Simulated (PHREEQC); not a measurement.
PHREEQC input (ion-association model, phreeqc.dat):

```
SOLUTION 1
  temp 45
  units mol/kgw
  pH 7 charge
  Cl 0.1026
  Cu(2) 0.0513
END
```

Output (species under 1e-12 mol/kgw left out):

```
Initial solution 1.

-----------------------------Solution composition------------------------------

	Elements           Molality       Moles

	Cl                1.026e-01   1.026e-01
	Cu(2)             5.130e-02   5.130e-02

----------------------------Description of solution----------------------------

                                       pH  =   4.168      Charge balance
                                       pe  =   4.000
    Specific Conductance (µS/cm,  45°C)  = 13086
                        Density (g/cm³)  =   0.99642
                               Volume (L)  =   1.01052
                        Activity of water  =   0.998
                 Ionic strength (mol/kgw)  =   1.345e-01
                       Mass of water (kg)  =   1.000e+00
                 Total alkalinity (eq/kg)  =  -8.159e-14
                       Temperature (°C)  =  45.00
                  Electrical balance (eq)  =   1.303e-10
 Percent error, 100*(Cat-|An|)/(Cat+|An|)  =   0.00
                               Iterations  =   7
                                  Total H  = 1.110126e+02
                                  Total O  = 5.550630e+01

----------------------------Distribution of species----------------------------

                                               Log       Log       Log    mole V
   Species          Molality    Activity  Molality  Activity     Gamma  cm³/mol

   H+              8.412e-05   6.796e-05    -4.075    -4.168    -0.093      0.00
   OH-             8.101e-10   5.922e-10    -9.091    -9.228    -0.136     -3.25
   H2O             5.551e+01   9.976e-01     1.744    -0.001     0.000     18.19
Cl            1.026e-01
   Cl-             9.277e-02   6.840e-02    -1.033    -1.165    -0.132     18.64
   CuCl+           9.234e-03   6.837e-03    -2.035    -2.165    -0.131     -2.91
   CuCl2           2.982e-04   3.076e-04    -3.526    -3.512     0.013     49.01
   CuCl3-          1.405e-07   1.040e-07    -6.852    -6.983    -0.131     (0)
   CuCl4-2         1.673e-10   5.505e-11    -9.777   -10.259    -0.483     (0)
Cu(2)         5.130e-02
   Cu+2            4.168e-02   1.483e-02    -1.380    -1.829    -0.449    -26.10
   CuCl+           9.234e-03   6.837e-03    -2.035    -2.165    -0.131     -2.91
   CuCl2           2.982e-04   3.076e-04    -3.526    -3.512     0.013     49.01
   Cu2(OH)2+2      4.052e-05   1.334e-05    -4.392    -4.875    -0.483     (0)
   CuOH+           2.941e-06   2.177e-06    -5.532    -5.662    -0.131     (0)
   CuCl3-          1.405e-07   1.040e-07    -6.852    -6.983    -0.131     (0)
   Cu(OH)2         6.474e-08   6.678e-08    -7.189    -7.175     0.013     (0)
   CuCl4-2         1.673e-10   5.505e-11    -9.777   -10.259    -0.483     (0)

------------------------------Saturation indices-------------------------------

  Phase               SI** log IAP   log K(318 K,   1 atm)

  H2(g)           -16.43    -19.57   -3.13  H2
  H2O(g)           -1.03     -0.00    1.03  H2O
  O2(g)           -44.19    -47.20   -3.01  O2

**For a gas, SI = log10(fugacity). Fugacity = pressure * phi / 1 atm.
  For ideal gases, phi = 1.
```

Precipitation was switched off in this run. Constants without temperature data keep their 25 °C values here. Rows of some solids may be left out of the saturation table. The pe isn't typed and stays at its default of 4, so the indices of metals, sulfur and redox gases mean little. The printed conductance leaves out ions that have no diffusion coefficient in the database. Solids whose constants lack an enthalpy keep their 25 °C log K in the table.
